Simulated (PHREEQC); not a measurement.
# Nickel, zinc or cadmium bath

Solution (20 °C): 0.013 mol CdCl2 and 0.048 mol MnSO4 per kg of water. Closed to the air; pH follows from the charge balance.

Model: ion-association model, wateq4f.dat, run in PHREEQC.

Give the saturation index SI = log(IAP/K) of Pyrochroite (Mn(OH)2), CdOHCl (CdOHCl), Cd(OH)2 (Cd(OH)2), before anything precipitates. Which could form?

Pyrochroite -4.89; CdOHCl -2.08; Cd(OH)2 -4.19. All of them are undersaturated. (pH 6.13.)
